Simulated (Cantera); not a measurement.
**Reactions in the system H-Hg-N-O**

Standard-state values (1 bar) from the NASA 1993 polynomials, evaluated with Cantera. Values are per mole of reaction as written; species without (g) are pure solids or liquids, kept so even where they would boil at 1 bar.

7 Hg(g) + N2O(g) + 3 H2O2(g) = 2 NH3(g) + 7 HgO

```json
[
 {"T (K)": "448", "ΔH° (kJ)": "-817.3", "ΔS° (J/K)": "-1237.5", "ΔG° (kJ)": "-262.9", "log10 K": "30.65"},
 {"T (K)": "498", "ΔH° (kJ)": "-812.3", "ΔS° (J/K)": "-1227.0", "ΔG° (kJ)": "-201.3", "log10 K": "21.11"},
 {"T (K)": "548", "ΔH° (kJ)": "-807.0", "ΔS° (J/K)": "-1216.9", "ΔG° (kJ)": "-140.2", "log10 K": "13.36"},
 {"T (K)": "598", "ΔH° (kJ)": "-801.4", "ΔS° (J/K)": "-1207.1", "ΔG° (kJ)": "-79.6", "log10 K": "6.95"},
 {"T (K)": "648", "ΔH° (kJ)": "-795.5", "ΔS° (J/K)": "-1197.6", "ΔG° (kJ)": "-19.5", "log10 K": "1.57"},
 {"T (K)": "698", "ΔH° (kJ)": "-789.4", "ΔS° (J/K)": "-1188.5", "ΔG° (kJ)": "40.2", "log10 K": "-3.01"},
 {"T (K)": "748", "ΔH° (kJ)": "-783.1", "ΔS° (J/K)": "-1179.8", "ΔG° (kJ)": "99.4", "log10 K": "-6.94"},
 {"T (K)": "798", "ΔH° (kJ)": "-776.6", "ΔS° (J/K)": "-1171.4", "ΔG° (kJ)": "158.2", "log10 K": "-10.35"},
 {"T (K)": "848", "ΔH° (kJ)": "-769.9", "ΔS° (J/K)": "-1163.3", "ΔG° (kJ)": "216.5", "log10 K": "-13.34"},
 {"T (K)": "898", "ΔH° (kJ)": "-763.2", "ΔS° (J/K)": "-1155.6", "ΔG° (kJ)": "274.5", "log10 K": "-15.97"},
 {"T (K)": "948", "ΔH° (kJ)": "-756.3", "ΔS° (J/K)": "-1148.1", "ΔG° (kJ)": "332.1", "log10 K": "-18.30"}
]
```
